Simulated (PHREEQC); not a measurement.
A solution holds 0.144 mol NaHSO4, 0.0058 mol KOH and 0.0031 mol NaCl per kg of water, at 20 °C. Closed to the air; pH follows from the charge balance.

All values are PHREEQC results (Pitzer model, pitzer.dat), not measurements.

Give the saturation index SI = log(IAP/K) of Thenardite (Na2SO4), Sylvite (KCl), Mirabilite (Na2SO4:10H2O), before anything precipitates. Which could form?

Thenardite -3.58; Sylvite -5.93; Mirabilite -2.41. All of them are undersaturated. (pH 1.34.)

A positive SI says that a solid can form, not how fast.
